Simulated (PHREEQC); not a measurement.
PHREEQC input (ion-association model, phreeqc.dat):

```
SOLUTION 1
  temp 25
  units mol/kgw
  pH 7 charge
  F 0.429274
  Si 7.9e-05
  B 0.0027
END
```

Output (species under 1e-10 mol/kgw left out):

```
Initial solution 1.

-----------------------------Solution composition------------------------------

	Elements           Molality       Moles

	B                 2.700e-03   2.700e-03
	F                 4.293e-01   4.293e-01
	Si                7.900e-05   7.900e-05

----------------------------Description of solution----------------------------

                                       pH  =   1.577      Charge balance
                                       pe  =   4.000
    Specific Conductance (µS/cm,  25°C)  = 10008
                        Density (g/cm³)  =   1.00061
                               Volume (L)  =   1.00799
                        Activity of water  =   0.993
                 Ionic strength (mol/kgw)  =   3.038e-02
                       Mass of water (kg)  =   1.000e+00
                 Total alkalinity (eq/kg)  =  -4.293e-01
                       Temperature (°C)  =  25.00
                  Electrical balance (eq)  =  -1.558e-10
 Percent error, 100*(Cat-|An|)/(Cat+|An|)  =  -0.00
                               Iterations  =  11
                                  Total H  = 1.114333e+02
                                  Total O  = 5.550622e+01

----------------------------Distribution of species----------------------------

                                               Log       Log       Log    mole V
   Species          Molality    Activity  Molality  Activity     Gamma  cm³/mol

   H+              3.030e-02   2.647e-02    -1.519    -1.577    -0.059      0.00
   H2O             5.551e+01   9.926e-01     1.744    -0.003     0.000     18.07
B             2.700e-03
   BF4-            2.697e-03   2.290e-03    -2.569    -2.640    -0.071     (0)
   BF3OH-          2.614e-06   2.220e-06    -5.583    -5.654    -0.071     (0)
   BF2(OH)2-       9.415e-09   7.994e-09    -8.026    -8.097    -0.071     (0)
F             4.293e-01
   HF              3.744e-01   3.770e-01    -0.427    -0.424     0.003     12.50
   HF2-            1.618e-02   1.374e-02    -1.791    -1.862    -0.071     22.20
   F-              1.126e-02   9.497e-03    -1.948    -2.022    -0.074     -1.18
   BF4-            2.697e-03   2.290e-03    -2.569    -2.640    -0.071     (0)
   SiF6-2          7.900e-05   4.180e-05    -4.102    -4.379    -0.276     43.11
   BF3OH-          2.614e-06   2.220e-06    -5.583    -5.654    -0.071     (0)
   BF2(OH)2-       9.415e-09   7.994e-09    -8.026    -8.097    -0.071     (0)
Si            7.900e-05
   SiF6-2          7.900e-05   4.180e-05    -4.102    -4.379    -0.276     43.11

------------------------------Saturation indices-------------------------------

  Phase               SI** log IAP   log K(298 K,   1 atm)

  Chalcedony      -12.57    -16.12   -3.55  SiO2
  H2(g)           -11.20    -14.30   -3.10  H2
  H2O(g)           -1.51     -0.00    1.50  H2O
  O2(g)           -60.89    -63.78   -2.89  O2
  Quartz          -12.14    -16.12   -3.98  SiO2
  SiO2(a)         -13.41    -16.12   -2.71  SiO2

**For a gas, SI = log10(fugacity). Fugacity = pressure * phi / 1 atm.
  For ideal gases, phi = 1.
```

No solid was allowed to form. SiF6-2 is the database's only silicon fluoride. Real BF4- forms and hydrolyses slowly; the run takes it at equilibrium. Rows of some solids may be left out of the saturation table. The pe isn't typed and stays at its default of 4, so the indices of metals, sulfur and redox gases mean little. The printed conductance leaves out ions that have no diffusion coefficient in the database.
